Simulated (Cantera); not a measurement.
An isothermal, constant-pressure homogeneous reactor starts with C₂H₆ : O₂ : N₂ = 0.021 : 0.0021 : 1 (molar parts), at 1075 K and 0.510 bar.

Model: GRI-Mech 3.0 (53 species, 325 reactions), integrated in Cantera. GRI-Mech 3.0 stops at C3 and has no aromatics, soot or wall deposition, so with more carbon than oxygen in the feed, carbon stays in small species such as C2H2 where larger ones or solid carbon would form.

x: mole fraction; the columns are a selection and need not sum to one.

```tsv
t (s)	x C₂H₆	x O₂	x CO₂	x C₂H	x N₂O	x H₂O₂	x HCO
2.00e-6	0.0205	0.00205	<1e-12	<1e-12	<1e-12	<1e-12	<1e-12
1.23e-5	0.0205	0.00205	<1e-12	<1e-12	<1e-12	<1e-12	<1e-12
7.52e-5	0.0205	0.00205	<1e-12	<1e-12	<1e-12	<1e-12	<1e-12
0.000461	0.0205	0.00205	<1e-12	<1e-12	<1e-12	<1e-12	<1e-12
0.00283	0.0205	0.00205	1.30e-11	<1e-12	<1e-12	?	<1e-12
0.0173	0.0203	0.00204	4.34e-10	<1e-12	3.71e-11	?	6.65e-11
0.106	0.0139	0.00141	8.64e-7	<1e-12	5.46e-10	?	1.88e-8
0.652	0.00117	1.04e-5	9.90e-6	<1e-12	7.71e-10	?	1.80e-10
4.00	0.000172	2.09e-8	1.03e-5	<1e-12	6.80e-10	1.35e-12	1.22e-12
```

Problem. Some entries are withheld; supply them.

Solution. 
- 0.00283, x H₂O₂: 3.57e-9
- 0.0173, x H₂O₂: 1.13e-6
- 0.106, x H₂O₂: 2.44e-6
- 0.652, x H₂O₂: 1.33e-9
